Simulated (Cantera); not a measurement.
A freely propagating, adiabatic, planar premixed flame of 6.37 % C2H6, 15.9 % O2, 77.7 % N2, equivalence ratio 1.4, unburnt at 525 K and 750 Torr; multicomponent transport, grid criteria slope 0.08 and curve 0.16, no radiation.

Detailed kinetics in Cantera: GRI-Mech 3.0 (53 species, 325 reactions). Burning velocities carry a grid error of a few per cent, more on coarse grids.

x: mole fraction of selected species; z is measured from the peak of heat release.

| z (mm) | T (K) | u (m/s) | x C2H6 | x O2 | x H | x NO2 | x OH | x CO2 |
|---|---|---|---|---|---|---|---|---|
| -1.78 | 526 | 0.440 | 0.0635 | 0.159 | <1e-8 | <1e-8 | <1e-8 | 9.28e-7 |
| -1.19 | 531 | 0.447 | 0.0631 | 0.157 | <1e-8 | 1.97e-8 | <1e-8 | 1.55e-5 |
| -0.890 | 549 | 0.464 | 0.0625 | 0.155 | <1e-8 | 8.95e-8 | <1e-8 | 8.00e-5 |
| -0.594 | [?] | 0.553 | 0.0595 | 0.145 | <1e-8 | 5.66e-7 | <1e-8 | 0.000668 |
| -0.297 | [?] | 0.910 | 0.0393 | 0.106 | 1.02e-5 | 1.30e-6 | 4.68e-6 | 0.00508 |
| -0.148 | [?] | 1.24 | 0.0158 | 0.0684 | 0.000183 | 2.77e-7 | 5.81e-5 | 0.0113 |
| 0 | [?] | 1.55 | 0.00105 | 0.0300 | 0.00163 | 1.02e-8 | 0.000413 | 0.0206 |
| 0.148 | 1840 | 1.70 | 8.20e-6 | 0.00928 | 0.00373 | <1e-8 | 0.000964 | 0.0296 |
| 0.297 | 1890 | 1.75 | 1.79e-7 | 0.00258 | 0.00462 | <1e-8 | 0.00115 | 0.0358 |
| 0.594 | 1915 | 1.76 | <1e-8 | 0.000287 | 0.00458 | <1e-8 | 0.00109 | 0.0417 |
| 1.19 | 1927 | 1.77 | <1e-8 | 7.04e-5 | 0.00386 | <1e-8 | 0.000911 | 0.0443 |
| 2.37 | 1938 | 1.78 | <1e-8 | 3.80e-5 | 0.00290 | <1e-8 | 0.000693 | 0.0445 |
| 4.75 | 1948 | 1.79 | <1e-8 | 1.66e-5 | 0.00190 | <1e-8 | 0.000464 | 0.0443 |

Task: Fill in the missing entries.

Result: 
- -0.594, T (K): 644
- -0.297, T (K): 1028
- -0.148, T (K): 1367
- 0, T (K): 1683
